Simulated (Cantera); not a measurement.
Feed: 1 mol Si, a varied amount of H₂O, 470 mol H₂, held at 4.10 mbar.

Method: chemical equilibrium by Gibbs-energy minimisation in Cantera with the NASA 1993 tables (ideal gas, pure condensed phases). Candidate condensed phases: H₂O, Si, SiO₂; 18 gas species. Mutual solubility and eutectic melting of coexisting phases are not modelled. The tables hold silica as quartz up to 1696 K and as liquid above; real silica turns to tridymite and cristobalite and melts near 1996 K. The numbers say what is thermodynamically allowed, not how fast it happens.

Stable condensed phases, one row left out:

```
T in K \ n(H₂O) in mol
         0.015 0.037 0.091  0.23  0.56   1.4   3.4
   1675      A     A     A     A     A     B     B
   1625      A     A     A     A     A     B     B
   1525      A     A     A     A     A     C     C
   1475      A     A     A     A     A     C     C
   1425      A     A     A     A     A     C     C
   1375      A     A     A     A     A     C     C
   1325      A     A     A     A     A     C     C
   1275      A     A     A     A     D     D     C
   1225      A     A     A     D     D     D     C
   1175      A     D     D     D     D     D     C
```

A: Si; B: gas only; C: SiO₂; D: Si + SiO₂.

Q: Give the row for 1575 K.

A: 0.015: Si; 0.037: Si; 0.091: Si; 0.23: Si; 0.56: Si; 1.4: gas only; 3.4: SiO₂.
